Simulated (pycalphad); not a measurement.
Effect of Si content in Ti-Si

All values are pycalphad results on the COST 507 light-alloy database (1999) (1 atm), not direct measurements. These are 1990s assessments: newer ones move some temperatures and phases. Amounts are mole fractions of atoms. Diffusion is slow at the low end, where real alloys seldom reach equilibrium.

### Question
One of these alloys has its liquidus at 2345 K, its solidus at 2193 K, and holds SI4TI5 0.81, SI3TI5 0.19 at 875 K. Which?
A. Ti-8.984Si (wt.%)
B. Ti-2.144Si (wt.%)
C. Ti-44.35Si (wt.%)
D. Ti-30.86Si (wt.%)
E. Ti-13.92Si (wt.%)

### Answer
D, Ti-30.86Si (wt.%). The others: Ti-2.144Si (wt.%), liquidus 1878, solidus 1652; Ti-8.984Si (wt.%), liquidus 1674, solidus 1613; Ti-13.92Si (wt.%), liquidus 2005, solidus 1613; Ti-44.35Si (wt.%), liquidus 1964, solidus 1747

Database names, with the compositions (at.%) that they take in these runs: SI3TI5: Ti 60-64 Si 36-40; SI4TI5: Ti 56 Si 44.
